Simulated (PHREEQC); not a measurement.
PHREEQC input (ion-association model, wateq4f.dat):

```
SOLUTION 1
  temp 25
  units mol/kgw
  pH 7 charge
  N(5) 0.03072
  Ag 0.0063
  Zn 0.012
END
```

Output:

```
Initial solution 1.

-----------------------------Solution composition------------------------------

	Elements           Molality       Moles

	Ag                6.300e-03   6.300e-03
	N(5)              3.072e-02   3.072e-02
	Zn                1.200e-02   1.200e-02

----------------------------Description of solution----------------------------

                                       pH  =   3.442      Charge balance
                                       pe  =   4.000
                        Activity of water  =   0.999
                 Ionic strength (mol/kgw)  =   4.265e-02
                       Mass of water (kg)  =   1.000e+00
                 Total alkalinity (eq/kg)  =  -4.200e-04
                       Temperature (°C)  =  25.00
                  Electrical balance (eq)  =   8.117e-16
 Percent error, 100*(Cat-|An|)/(Cat+|An|)  =   0.00
                               Iterations  =   7
                                  Total H  = 1.110129e+02
                                  Total O  = 5.559838e+01

----------------------------Distribution of species----------------------------

                                               Log       Log       Log    mole V
   Species          Molality    Activity  Molality  Activity     Gamma  cm³/mol

   H+              4.200e-04   3.613e-04    -3.377    -3.442    -0.065      0.00
   OH-             3.368e-11   2.768e-11   -10.473   -10.558    -0.085     (0)
   H2O             5.551e+01   9.992e-01     1.744    -0.000     0.000     18.07
Ag            6.300e-03
   Ag+             6.234e-03   5.176e-03    -2.205    -2.286    -0.081     (0)
   AgNO3           6.587e-05   6.652e-05    -4.181    -4.177     0.004     (0)
   AgOH            1.417e-11   1.431e-11   -10.849   -10.844     0.004     (0)
   Ag(OH)2-        4.768e-20   3.958e-20   -19.322   -19.402    -0.081     (0)
H(0)          1.830e-18
   H2              9.151e-19   9.241e-19   -18.039   -18.034     0.004     (0)
N(5)          3.072e-02
   NO3-            3.065e-02   2.506e-02    -1.514    -1.601    -0.088     (0)
   AgNO3           6.587e-05   6.652e-05    -4.181    -4.177     0.004     (0)
O(0)          0.000e+00
   O2              0.000e+00   0.000e+00   -56.316   -56.312     0.004     (0)
Zn            1.200e-02
   Zn+2            1.200e-02   6.022e-03    -1.921    -2.220    -0.299     (0)
   ZnOH+           2.199e-08   1.826e-08    -7.658    -7.739    -0.081     (0)
   Zn(OH)2         5.741e-13   5.798e-13   -12.241   -12.237     0.004     (0)
   Zn(OH)3-        6.107e-21   5.070e-21   -20.214   -20.295    -0.081     (0)
   Zn(OH)4-2       4.676e-30   2.222e-30   -29.330   -29.653    -0.323     (0)

------------------------------Saturation indices-------------------------------

  Phase               SI** log IAP   log K(298 K,   1 atm)

  Ag2O            -10.27      2.31   12.58  Ag2O
  AgMetal           7.22     -6.29  -13.51  Ag
  H2(g)           -14.88    -18.03   -3.15  H2
  H2O(g)           -1.51     -0.00    1.51  H2O
  O2(g)           -53.42    -56.31   -2.89  O2
  Zincite(c)       -6.48      4.66   11.14  ZnO
  Zn(NO3)2:6H2O    -8.86     -5.42    3.44  Zn(NO3)2:6H2O
  Zn(OH)2-a        -7.79      4.66   12.45  Zn(OH)2
  Zn(OH)2-b        -7.09      4.66   11.75  Zn(OH)2
  Zn(OH)2-c        -7.54      4.66   12.20  Zn(OH)2
  Zn(OH)2-e        -6.84      4.66   11.50  Zn(OH)2
  Zn(OH)2-g        -7.05      4.66   11.71  Zn(OH)2
  ZnMetal         -35.98    -10.22   25.76  Zn
  ZnO(a)           -6.65      4.66   11.31  ZnO

**For a gas, SI = log10(fugacity). Fugacity = pressure * phi / 1 atm.
  For ideal gases, phi = 1.
```

Precipitation was switched off in this run. Rows of some solids may be left out of the saturation table. The pe isn't typed and stays at its default of 4, so the indices of metals, sulfur and redox gases mean little.
